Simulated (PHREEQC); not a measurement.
PHREEQC input (ion-association model, phreeqc.dat):

```
SOLUTION 1
  temp 25
  units mol/kgw
  pH 7 charge
  C(4) 0.006
  Na 0.105
END
```

Output (species under 1e-10 mol/kgw left out):

```
Initial solution 1.

-----------------------------Solution composition------------------------------

	Elements           Molality       Moles

	C(4)              6.000e-03   6.000e-03
	Na                1.050e-01   1.050e-01

----------------------------Description of solution----------------------------

                                       pH  =  12.844      Charge balance
                                       pe  =   4.000
    Specific Conductance (µS/cm,  25°C)  = 19920
                        Density (g/cm³)  =   1.00186
                               Volume (L)  =   1.00249
                        Activity of water  =   0.997
                 Ionic strength (mol/kgw)  =   1.059e-01
                       Mass of water (kg)  =   1.000e+00
                 Total alkalinity (eq/kg)  =   1.050e-01
                       Total CO2 (mol/kg)  =   6.000e-03
                       Temperature (°C)  =  25.00
                  Electrical balance (eq)  =  -3.650e-15
 Percent error, 100*(Cat-|An|)/(Cat+|An|)  =  -0.00
                               Iterations  =  10
                                  Total H  = 1.111054e+02
                                  Total O  = 5.561722e+01

----------------------------Distribution of species----------------------------

                                               Log       Log       Log    mole V
   Species          Molality    Activity  Molality  Activity     Gamma  cm³/mol

   OH-             9.301e-02   7.042e-02    -1.031    -1.152    -0.121     -3.72
   H2O             5.551e+01   9.966e-01     1.744    -0.001     0.000     18.07
C(4)          6.000e-03
   CO3-2           3.470e-03   1.316e-03    -2.460    -2.881    -0.421     -4.11
   NaCO3-          2.524e-03   1.964e-03    -2.598    -2.707    -0.109     -0.26
   HCO3-           5.123e-06   4.021e-06    -5.290    -5.396    -0.105     25.20
   NaHCO3          1.768e-07   1.811e-07    -6.753    -6.742     0.011      1.80
Na            1.050e-01
   Na+             1.025e-01   8.012e-02    -0.989    -1.096    -0.107     -1.08
   NaCO3-          2.524e-03   1.964e-03    -2.598    -2.707    -0.109     -0.26
   NaHCO3          1.768e-07   1.811e-07    -6.753    -6.742     0.011      1.80

------------------------------Saturation indices-------------------------------

  Phase               SI** log IAP   log K(298 K,   1 atm)

  CO2(g)          -10.42    -11.89   -1.47  CO2
  H2(g)           -33.74    -36.84   -3.10  H2
  H2O(g)           -1.50     -0.00    1.50  H2O
  O2(g)           -15.81    -18.71   -2.89  O2

**For a gas, SI = log10(fugacity). Fugacity = pressure * phi / 1 atm.
  For ideal gases, phi = 1.
```

This is a speciation only: nothing precipitates in the calculation. Rows of some solids may be left out of the saturation table. The pe isn't typed and stays at its default of 4, so the indices of metals, sulfur and redox gases mean little.
